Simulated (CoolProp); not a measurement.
Isopentane at 293.15 K and 0.0473 MPa is throttled through a valve to 0.0258 MPa with no heat exchange. Each further row changes one setting.

Values from CoolProp's reference Helmholtz-energy equation of state, Lemmon 2006. It is a short technical equation, of lower accuracy than the large ones.

| case | temperature change (K) | final density (kg/m³) |
|---|---|---|
| as stated | -0.7 | ? |
| outlet pressure 0.00774 MPa | ? | ? |
| outlet pressure 0.0335 MPa | -0.5 | ? |

**Question.** Fill in the missing entries.

**Answer.** 
- as stated, final density (kg/m³): 0.775
- outlet pressure 0.00774 MPa, temperature change (K): -1.3
- outlet pressure 0.00774 MPa, final density (kg/m³): 0.231
- outlet pressure 0.0335 MPa, final density (kg/m³): 1.01
